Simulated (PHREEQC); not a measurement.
## Reverse-osmosis permeate (model solution)

Synthetic water in mg/kgw, 25 °C, pH 6.6, pe 1.5:

```json
[
 {"constituent": "Na", "mg/kgw": "3.17"},
 {"constituent": "K", "mg/kgw": "0.875"},
 {"constituent": "Ca", "mg/kgw": "2.35"},
 {"constituent": "Mg", "mg/kgw": "1.2"},
 {"constituent": "Cl", "mg/kgw": "5.89"},
 {"constituent": "S(6) as SO4", "mg/kgw": "9.29"},
 {"constituent": "Alkalinity as HCO3", "mg/kgw": "1.07"},
 {"constituent": "Br", "mg/kgw": "0.0246"},
 {"constituent": "Sr", "mg/kgw": "0.145"}
]
```

Cl is adjusted to close the charge balance.
Valence states are taken as typed.

The numbers come from PHREEQC with the ion-association model, phreeqc.dat.

Each row changes one thing in this solution. This is a speciation only: nothing precipitates in the calculation.

```csv
case,CO2 (mol/kgw),CO3-2 (mol/kgw),HSO4- (mol/kgw),MgOH+ (mol/kgw),CaOH+ (mol/kgw),SI of Celestite (SrSO4),SI of Gypsum (CaSO4:2H2O)
as made,9.74e-6,3.59e-9,2.14e-9,6.46e-10,3.52e-11,-3.25,-3.77
temperature from 25 to 40 °C at the same typed pH,8.55e-6,[?],3.00e-9,2.32e-9,3.51e-11,-3.17,-3.76
pH from 6.6 to 7.6 at the same alkalinity,9.37e-7,3.45e-8,[?],6.46e-9,[?],-3.25,-3.77
Mg from 1.2 to 2.4 mg/kgw,9.70e-6,[?],2.10e-9,1.28e-9,3.49e-11,-3.26,-3.79
pH from 6.6 to 6.3 at the same alkalinity,1.97e-5,1.83e-9,4.26e-9,3.24e-10,[?],-3.25,-3.77
```

### Question
Fill in the missing entries.

### Answer

- temperature from 25 to 40 °C at the same typed pH, CO3-2 (mol/kgw): 4.58e-9
- pH from 6.6 to 7.6 at the same alkalinity, HSO4- (mol/kgw): 2.14e-10
- pH from 6.6 to 7.6 at the same alkalinity, CaOH+ (mol/kgw): 3.52e-10
- Mg from 1.2 to 2.4 mg/kgw, CO3-2 (mol/kgw): 3.62e-9
- pH from 6.6 to 6.3 at the same alkalinity, CaOH+ (mol/kgw): 1.77e-11

At this temperature some constants are extrapolated from 25 °C, and those without enthalpy data are left unchanged.
